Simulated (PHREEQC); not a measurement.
PHREEQC input (ion-association model, wateq4f.dat):

```
SOLUTION_SPECIES
  PO4-3 + 3H+ = H3PO4  # constants of phreeqc.dat
    -log_k 21.721
    -delta_h -10.1 kJ
SOLUTION 1
  temp 55
  units mol/kgw
  pH 7 charge
  P 0.083
  Na 0.083
  Cl 0.015
END
```

Output:

```
Initial solution 1.

-----------------------------Solution composition------------------------------

	Elements           Molality       Moles

	Cl                1.500e-02   1.500e-02
	Na                8.300e-02   8.300e-02
	P                 8.300e-02   8.300e-02

----------------------------Description of solution----------------------------

                                       pH  =   2.909      Charge balance
                                       pe  =   4.000
                        Activity of water  =   0.997
                 Ionic strength (mol/kgw)  =   8.450e-02
                       Mass of water (kg)  =   1.000e+00
                 Total alkalinity (eq/kg)  =  -1.500e-02
                       Temperature (°C)  =  55.00
                  Electrical balance (eq)  =  -5.762e-10
 Percent error, 100*(Cat-|An|)/(Cat+|An|)  =  -0.00
                               Iterations  =   9
                                  Total H  = 1.111934e+02
                                  Total O  = 5.583822e+01

----------------------------Distribution of species----------------------------

                                               Log       Log       Log    mole V
   Species          Molality    Activity  Molality  Activity     Gamma  cm³/mol

   H+              1.497e-03   1.234e-03    -2.825    -2.909    -0.084      0.00
   OH-             7.480e-11   5.710e-11   -10.126   -10.243    -0.117     (0)
   H2O             5.551e+01   9.969e-01     1.744    -0.001     0.000     18.28
Cl            1.500e-02
   Cl-             1.500e-02   1.148e-02    -1.824    -1.940    -0.116     (0)
H(0)          1.611e-17
   H2              8.057e-18   8.216e-18   -17.094   -17.085     0.008     (0)
Na            8.300e-02
   Na+             8.300e-02   6.491e-02    -1.081    -1.188    -0.107     (0)
   NaHPO4-         5.155e-07   4.066e-07    -6.288    -6.391    -0.103     (0)
O(0)          0.000e+00
   O2              0.000e+00   0.000e+00   -49.424   -49.415     0.008     (0)
P             8.300e-02
   H2PO4-          6.948e-02   5.480e-02    -1.158    -1.261    -0.103     (0)
   H3PO4           1.351e-02   1.378e-02    -1.869    -1.861     0.008     (0)
   HPO4-2          8.509e-06   3.213e-06    -5.070    -5.493    -0.423     (0)
   NaHPO4-         5.155e-07   4.066e-07    -6.288    -6.391    -0.103     (0)
   PO4-3           1.811e-14   2.024e-15   -13.742   -14.694    -0.952     (0)

------------------------------Saturation indices-------------------------------

  Phase               SI** log IAP   log K(328 K,   1 atm)

  H2(g)           -13.82    -17.09   -3.27  H2
  H2O(g)           -0.81     -0.00    0.80  H2O
  Halite           -4.77     -3.13    1.64  NaCl
  O2(g)           -46.37    -49.42   -3.05  O2

**For a gas, SI = log10(fugacity). Fugacity = pressure * phi / 1 atm.
  For ideal gases, phi = 1.
```

This is a speciation only: nothing precipitates in the calculation. Complexes and solids missing from the database can't appear. H3PO4, which wateq4f.dat lacks, is added to it with the constant of phreeqc.dat. At this temperature some constants are extrapolated from 25 °C, and those without enthalpy data are left unchanged. Rows of some solids may be left out of the saturation table. The pe isn't typed and stays at its default of 4, so the indices of metals, sulfur and redox gases mean little. Solids whose constants lack an enthalpy keep their 25 °C log K in the table.
